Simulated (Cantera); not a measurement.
An adiabatic, constant-pressure homogeneous reactor starts with C₂H₄ : O₂ : N₂ = 1 : 4.35 : 16.3 (molar parts), equivalence ratio 0.69, at 1775 K and 4.34 atm. Integrator tolerance rtol = 1e-08.

Computed with Cantera and GRI-Mech 3.0 (53 species, 325 reactions). GRI-Mech 3.0 was tuned for natural gas; its chemistry of ethylene as a main component is partial and can be far from experiment.

Question: What does this change do: constant volume in place of constant pressure?

Answer: 
```json
[
 {"quantity": "time of steepest temperature rise", "before": "3.77 µs", "after": "3.56 µs"},
 {"quantity": "temperature at 0.400 s", "before": "2878 K", "after": "3044 K"},
 {"quantity": "equilibrium temperature", "before": "2878 K", "after": "3044 K"},
 {"quantity": "x(C₂H₄) at 0.400 s", "before": "<1e-12 (gas-phase equilibrium <1e-12)", "after": "<1e-12 (gas-phase equilibrium <1e-12)"},
 {"quantity": "x(O₂) at 0.400 s", "before": "0.0580 (gas-phase equilibrium 0.0580)", "after": "0.0571 (gas-phase equilibrium 0.0571)"},
 {"quantity": "x(CH₂O) at 0.400 s", "before": "2.05e-10 (gas-phase equilibrium 2.05e-10)", "after": "5.77e-10 (gas-phase equilibrium 5.77e-10)"},
 {"quantity": "x(CH₄) at 0.400 s", "before": "<1e-12 (gas-phase equilibrium <1e-12)", "after": "<1e-12 (gas-phase equilibrium <1e-12)"},
 {"quantity": "x(NO) at 0.400 s", "before": "0.0207 (gas-phase equilibrium 0.0207)", "after": "0.0251 (gas-phase equilibrium 0.0251)"},
 {"quantity": "x(HCN) at 0.400 s", "before": "7.83e-10 (gas-phase equilibrium 7.83e-10)", "after": "2.60e-9 (gas-phase equilibrium 2.60e-9)"},
 {"quantity": "x(H₂O₂) at 0.400 s", "before": "5.43e-7 (gas-phase equilibrium 5.43e-7)", "after": "8.73e-7 (gas-phase equilibrium 8.73e-7)"}
]
```
Above 3000 K some thermodynamic fits are extrapolated.
